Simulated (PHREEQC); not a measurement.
PHREEQC input (ion-association model, wateq4f.dat):

```
SOLUTION 1
  temp 80
  units mmol/kgw
  pH 7 charge
  S(6) 4.8
  Ag 9.6
END
```

Output (species under 1e-08 mol/kgw left out):

```
Initial solution 1.

-----------------------------Solution composition------------------------------

	Elements           Molality       Moles

	Ag                9.600e-03   9.600e-03
	S(6)              4.800e-03   4.800e-03

----------------------------Description of solution----------------------------

                                       pH  =   6.448      Charge balance
                                       pe  =   4.000
                        Activity of water  =   1.000
                 Ionic strength (mol/kgw)  =   1.311e-02
                       Mass of water (kg)  =   1.000e+00
                 Total alkalinity (eq/kg)  =  -6.626e-18
                       Temperature (°C)  =  80.00
                  Electrical balance (eq)  =  -1.128e-16
 Percent error, 100*(Cat-|An|)/(Cat+|An|)  =  -0.00
                               Iterations  =   4
                                  Total H  = 1.110124e+02
                                  Total O  = 5.552542e+01

----------------------------Distribution of species----------------------------

                                               Log       Log       Log    mole V
   Species          Molality    Activity  Molality  Activity     Gamma  cm³/mol

   OH-             7.817e-07   6.846e-07    -6.107    -6.165    -0.058     (0)
   H+              3.989e-07   3.568e-07    -6.399    -6.448    -0.048      0.00
   H2O             5.551e+01   9.998e-01     1.744    -0.000     0.000     18.54
Ag            9.600e-03
   Ag+             8.953e-03   7.862e-03    -2.048    -2.104    -0.056     (0)
   AgSO4-          6.468e-04   5.680e-04    -3.189    -3.246    -0.056     (0)
   AgOH            2.196e-08   2.203e-08    -7.658    -7.657     0.001     (0)
S(6)          4.800e-03
   SO4-2           4.153e-03   2.504e-03    -2.382    -2.601    -0.220     (0)
   AgSO4-          6.468e-04   5.680e-04    -3.189    -3.246    -0.056     (0)
   HSO4-           4.047e-07   3.560e-07    -6.393    -6.449    -0.056     (0)

------------------------------Saturation indices-------------------------------

  Phase               SI** log IAP   log K(353 K,   1 atm)

  Ag2O             -2.70      8.69   11.39  Ag2O
  AgMetal           4.52     -6.10  -10.63  Ag
  H2(g)           -20.90    -24.25   -3.35  H2
  H2O(g)           -0.31     -0.00    0.31  H2O
  O2(g)           -25.80    -28.90   -3.11  O2

**For a gas, SI = log10(fugacity). Fugacity = pressure * phi / 1 atm.
  For ideal gases, phi = 1.
```

No solid was allowed to form. Species that the database lacks are ignored. Away from 25 °C the constants follow the database's enthalpies or fits; those with neither stay at their 25 °C values. Rows of some solids may be left out of the saturation table. The pe isn't typed and stays at its default of 4, so the indices of metals, sulfur and redox gases mean little. Solids whose constants lack an enthalpy keep their 25 °C log K in the table.
